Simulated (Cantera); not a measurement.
Input (Python, Cantera) and output of one run.

```python
import numpy as np
import cantera as ct

gas_names = """
    C CN CO CO2 C2 CCN CNC C2N2 C2O C3 C3O2 C4 C4N2 C5 N NCO NO NO2 NO3 N2 N2O O O2 O3 Si SiC SiC2 SiN
    SiO SiO2 Si2 Si2C Si2N Si3
""".split()
cond_names = """
    C(gr) Si(cr) Si(L) SiC(b) SiO2(Lqz) SiO2(hqz) SiO2(L) Si2N2O(s) Si3N4(a)
""".split()


# ... load() reads the species with a 1 bar reference pressure and builds the phases ...
atoms = {
    'SiC': {'Si': 1, 'C': 1},
    'CO2': {'C': 1, 'O': 2},
    'N2': {'N': 2},
}
top_T = {'C(gr)': 4500, 'SiC(b)': 3050, 'Si2N2O(s)': 2100, 'Si3N4(a)': 2400}  # K; cautious upper limits of use, not melting points


# ... equilibrate(T, P, feed) seeds the gas with the atoms and calls Mixture.equilibrate('TP', solver="vcs", rtol=1e-11, max_steps=5000) ...
results = []
feed = {'SiC': 1, 'CO2': 0.72, 'N2': 14}  # mol
T = 2000  # K
P = 65  # Pa
mix = equilibrate(T, P, feed)
results.append((T, P, feed, dict(zip(mix.species_names, mix.species_moles))))
print(gas.report(threshold=0.001))
for i in range(1, mix.n_phases):
    print(f"{mix.phase(i).name:16s} {mix.phase_moles(i):12.5e} mol")
```

Output:

```
       temperature   2000 K
          pressure   65 Pa
           density   0.0001105 kg/m^3
  mean mol. weight   28.269 kg/kmol
   phase of matter   gas

                          1 kg             1 kmol
                     ---------------   ---------------
          enthalpy        1.8973e+06        5.3635e+07  J
   internal energy        1.3091e+06        3.7006e+07  J
           entropy             11210        3.1688e+05  J/K
    Gibbs function       -2.0522e+07       -5.8013e+08  J
 heat capacity c_p            1267.5             35832  J/K
 heat capacity c_v            973.42             27518  J/K

                      mass frac. Y      mole frac. X     chem. pot. / RT
                     ---------------   ---------------   ---------------
                CO          0.076593          0.077301           -44.248
                N2            0.8832           0.89124           -34.394
                Si          0.016308          0.016415           -7.2925
               SiO           0.02242          0.014377           -47.278
     [  +30 minor]         0.0014773        0.00066871

C(gr)             0.00000e+00 mol
Si(L)             0.00000e+00 mol
SiC(b)            4.97609e-01 mol
SiO2(L)           0.00000e+00 mol
Si2N2O(s)         0.00000e+00 mol
Si3N4(a)          0.00000e+00 mol
```

Cantera equilibrium calculation (NASA polynomials, part measured and part estimated; ideal gas, pure solids and liquids). The tables' values for SiN are old estimates; treat these amounts as uncertain.
